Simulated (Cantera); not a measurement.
An adiabatic, constant-pressure homogeneous reactor starts with C₂H₄ : O₂ : N₂ = 1 : 7.69 : 28.9 (molar parts), equivalence ratio 0.39, at 1248 K and 1.00 atm. Integrator tolerance rtol = 1e-08.

Computed with Cantera and GRI-Mech 3.0 (53 species, 325 reactions). GRI-Mech 3.0 was tuned for natural gas; its chemistry of ethylene as a main component is partial and can be far from experiment.

### Question
What does this change do: pressure from 1.00 atm to 9.87 atm?

### Answer
```tsv
quantity	before	after
time of steepest temperature rise	0.207 ms	0.333 ms
temperature at 2.00 s	2147 K	2157 K
equilibrium temperature	2147 K	2157 K
x(C₂H₄) at 2.00 s	<1e-12 (gas-phase equilibrium <1e-12)	<1e-12 (gas-phase equilibrium <1e-12)
x(O₂) at 2.00 s	0.120 (gas-phase equilibrium 0.120)	0.120 (gas-phase equilibrium 0.120)
x(NO₂) at 2.00 s	8.63e-6 (gas-phase equilibrium 8.68e-6)	2.76e-5 (gas-phase equilibrium 2.76e-5)
x(CH₄) at 2.00 s	<1e-12 (gas-phase equilibrium <1e-12)	<1e-12 (gas-phase equilibrium <1e-12)
x(CO) at 2.00 s	0.000628 (gas-phase equilibrium 0.000627)	0.000217 (gas-phase equilibrium 0.000217)
x(OH) at 2.00 s	0.00250 (gas-phase equilibrium 0.00250)	0.00148 (gas-phase equilibrium 0.00148)
x(CO₂) at 2.00 s	0.0525 (gas-phase equilibrium 0.0525)	0.0530 (gas-phase equilibrium 0.0530)
```

### Question
What does this change do: constant volume in place of constant pressure?

### Answer
```csv
quantity,before,after
time of steepest temperature rise,0.207 ms,0.195 ms
temperature at 2.00 s,2147 K,2349 K
equilibrium temperature,2147 K,2349 K
x(C₂H₄) at 2.00 s,<1e-12 (gas-phase equilibrium <1e-12),<1e-12 (gas-phase equilibrium <1e-12)
x(O₂) at 2.00 s,0.120 (gas-phase equilibrium 0.120),0.117 (gas-phase equilibrium 0.117)
x(NO₂) at 2.00 s,8.63e-6 (gas-phase equilibrium 8.68e-6),1.38e-5 (gas-phase equilibrium 1.38e-5)
x(CH₄) at 2.00 s,<1e-12 (gas-phase equilibrium <1e-12),<1e-12 (gas-phase equilibrium <1e-12)
x(CO) at 2.00 s,0.000628 (gas-phase equilibrium 0.000627),0.00171 (gas-phase equilibrium 0.00171)
x(OH) at 2.00 s,0.00250 (gas-phase equilibrium 0.00250),0.00457 (gas-phase equilibrium 0.00457)
x(CO₂) at 2.00 s,0.0525 (gas-phase equilibrium 0.0525),0.0513 (gas-phase equilibrium 0.0513)
```
